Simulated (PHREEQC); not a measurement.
Model water analysis in mg/kgw, 45 °C, pH 7.46: Na 6970; K 11.8; Ca 671; Mg 518; Cl 10400; S(6) as SO4 4170; Alkalinity as HCO3 11.8; Ba 2.75; Li 1.13; Si as SiO2 49.2.

Valence states are taken as typed.

Computed with PHREEQC (Pitzer model, pitzer.dat).

**Question.** The ionic strength comes out as 0.462 mol/kgw. What activity coefficients do Cl-, K+, H3SiO4-, Li+, SO4-2 get?

**Answer.** Cl- 0.65, K+ 0.66, H3SiO4- 0.53, Li+ 0.73, SO4-2 0.12. Single-ion values are on the MacInnes scale.

This is a speciation only: nothing precipitates in the calculation. Examples of supersaturated solids here: Barite. Others may be too. At this temperature some constants are extrapolated from 25 °C, and those without enthalpy data are left unchanged.
